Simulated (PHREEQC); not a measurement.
A made-up water analysis in mg/L, 25 °C, pH 7.83, pe 10.8: Na 48.3; K 6.18; Ca 10.9; Mg 0.613; Cl 24.4; S(6) as SO4 13.5; Alkalinity as HCO3 114; Ba 0.407; N(5) as NO3 0.0274; Br 3.02.

Valence states are taken as typed.

All values are PHREEQC results (ion-association model, phreeqc.dat), not measurements.

This is a speciation only: nothing precipitates in the calculation.

Q: Predict the specific conductance.

A: specific conductance 295 µS/cm.

Q: In which forms is C present?

A: HCO3- 96 %, CO2 3.0 % of the C.

The solution is supersaturated, for example in Barite, so a real one may precipitate; this is no full list. Complexes and solids missing from the database can't appear.
